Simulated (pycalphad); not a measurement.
Source of the numbers: pycalphad with the COST 507 light-alloy database (1999); pressure 1 atm. These are 1990s assessments: newer ones move some temperatures and phases.

Problem. How does the equilibrium phase assembly of Al-40.56Si (wt.%) change on cooling from 2077 °C to 277 °C?

Solution. 
```json
[
 {"T (°C)": "948.5", "phases above": "liquid", "phases below": "diamond (Si) + liquid"},
 {"T (°C)": "577.0", "phases above": "diamond (Si) + liquid", "phases below": "diamond (Si) + fcc"}
]
```
Changes were sought between steps of 75 K, so a narrower field can be missed.
